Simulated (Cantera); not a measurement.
An adiabatic, constant-volume homogeneous reactor starts with C2H4 : O2 : N2 = 1 : 3.8 : 14.3 (molar parts), at 1725 K and 81000 Pa. Integrator tolerance rtol = 1e-08.

Model: GRI-Mech 3.0 (53 species, 325 reactions), integrated in Cantera. GRI-Mech 3.0 was tuned for natural gas; its chemistry of ethylene as a main component is partial and can be far from experiment.

Problem. What does this change do: C2H4 1 to 1.8 parts?

Solution. 
```json
[
 {"quantity": "time of steepest temperature rise", "before": "19.5 µs", "after": "16.9 µs"},
 {"quantity": "temperature at 1.00 s", "before": "2936 K", "after": "3096 K"},
 {"quantity": "equilibrium temperature", "before": "2936 K", "after": "3096 K"},
 {"quantity": "x(C2H4) at 1.00 s", "before": "<1e-12 (gas-phase equilibrium <1e-12)", "after": "<1e-12 (gas-phase equilibrium <1e-12)"},
 {"quantity": "x(O2) at 1.00 s", "before": "0.0477 (gas-phase equilibrium 0.0477)", "after": "0.00815 (gas-phase equilibrium 0.00815)"},
 {"quantity": "x(H2O) at 1.00 s", "before": "0.0717 (gas-phase equilibrium 0.0717)", "after": "0.0846 (gas-phase equilibrium 0.0846)"},
 {"quantity": "x(NO) at 1.00 s", "before": "0.0199 (gas-phase equilibrium 0.0199)", "after": "0.00941 (gas-phase equilibrium 0.00941)"},
 {"quantity": "x(CH4) at 1.00 s", "before": "<1e-12 (gas-phase equilibrium <1e-12)", "after": "<1e-12 (gas-phase equilibrium <1e-12)"},
 {"quantity": "x(OH) at 1.00 s", "before": "0.0246 (gas-phase equilibrium 0.0246)", "after": "0.0234 (gas-phase equilibrium 0.0234)"}
]
```
Above 3000 K some thermodynamic fits are extrapolated.
